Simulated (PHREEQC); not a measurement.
0.25 mol of Quartz (SiO2) reacts with 1 kg of water at 25 °C by the database's rate law, with 72 m² per mol, salt factor 1. Oxygen is held at 0.21 atm. CO2 from the air is kept out. No other solid was allowed to form.

Base run: PHREEQC, ion-association model, phreeqc.dat. Each further column changes one thing. The table gives dissolved Si (mol/kgw).

```csv
time (s),base,surface area ten times larger,temperature from 25 to 40 °C
1000,3.66e-10,3.66e-9,2.08e-9
2510,9.18e-10,9.18e-9,5.22e-9
3980,1.46e-9,1.46e-8,8.28e-9
10000,3.66e-9,3.66e-8,2.08e-8
25100,9.18e-9,9.18e-8,5.22e-8
39800,1.46e-8,1.45e-7,8.28e-8
100000,3.66e-8,3.65e-7,2.08e-7
251000,9.18e-8,9.13e-7,5.21e-7
398000,1.45e-7,1.44e-6,8.26e-7
1000000,3.65e-7,3.59e-6,2.07e-6
```

 Away from 25 °C the constants follow the database's enthalpies or fits; those with neither stay at their 25 °C values.
